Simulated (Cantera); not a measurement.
Cantera with NASA thermochemical tables; ideal gases at 1 bar, condensed phases pure. Values are per mole of reaction as written; species without (g) are pure solids or liquids, kept so even where they would boil at 1 bar.

Task: Between 300 and 1500 K, where is each reaction favourable under standard conditions?
- 2 N2(g) + 2 Cr2O3 = 4 CrN + 3 O2(g)

Result: 
- 2 N2(g) + 2 Cr2O3 = 4 CrN + 3 O2(g): ΔG° is 1735 kJ at 300 K and 1472 kJ at 1500 K; it stays positive (K < 1). ΔH° is 1799 kJ and ΔS° 218 J/K at 1500 K.
